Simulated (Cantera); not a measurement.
Source: NASA polynomial tables (part measured, part estimated), evaluated in Cantera. Values are per mole of reaction as written; species without (g) are pure solids or liquids, kept so even where they would boil at 1 bar.

**Question.** Between 300 and 773 K, where is each reaction favourable under standard conditions?
- CaCl2 + 2 NH3(g) + H2(g) = Ca(g) + 2 NH4Cl

**Answer.** 
- CaCl2 + 2 NH3(g) + H2(g) = Ca(g) + 2 NH4Cl: ΔG° is 519 kJ at 300 K and 636 kJ at 773 K; it stays positive (K < 1). ΔH° is 460 kJ and ΔS° -228 J/K at 773 K.
